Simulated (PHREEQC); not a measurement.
Predominance of Fe at 10 °C: total Fe 2e-05 mol/kgw, in an inert sodium salt; pH is set by adding NaOH or an inert acid, and the ionic strength runs from 0.10 to 0.63 mol/kgw over the map. No CO2 enters from the air. The second axis is log10 of total S(6) in mol/kgw; Fe is present as Fe(3), under 0.21 atm of O2. Only these solids could form: Goethite, Jarosite-Na.  Each point names the form that holds most of the Fe.

Model: ion-association model, wateq4f.dat, run in PHREEQC.

```
log total S(6) | pH from 1 to 13 in steps of 0.75
  -0.9 | c  c  a  a  a  a  a  a  a  a  a  a  a  a  a  a  a
 -1.23 | c  c  a  a  a  a  a  a  a  a  a  a  a  a  a  a  a
 -1.57 | c  c  a  a  a  a  a  a  a  a  a  a  a  a  a  a  a
  -1.9 | c  c  a  a  a  a  a  a  a  a  a  a  a  a  a  a  a
 -2.23 | b  c  a  a  a  a  a  a  a  a  a  a  a  a  a  a  a
 -2.57 | b  b  a  a  a  a  a  a  a  a  a  a  a  a  a  a  a
  -2.9 | b  b  a  a  a  a  a  a  a  a  a  a  a  a  a  a  a
 -3.23 | b  b  a  a  a  a  a  a  a  a  a  a  a  a  a  a  a
 -3.57 | b  b  a  a  a  a  a  a  a  a  a  a  a  a  a  a  a
  -3.9 | b  b  a  a  a  a  a  a  a  a  a  a  a  a  a  a  a
 -4.23 | b  b  a  a  a  a  a  a  a  a  a  a  a  a  a  a  a
 -4.57 | b  b  a  a  a  a  a  a  a  a  a  a  a  a  a  a  a
  -4.9 | b  b  a  a  a  a  a  a  a  a  a  a  a  a  a  a  a
```

Key: a = Goethite (solid), b = Fe+3, c = FeSO4+.

Phases and species missing from the database can't appear, and slow reactions may keep a real system off this map. Constants without temperature data keep their 25 °C values here.
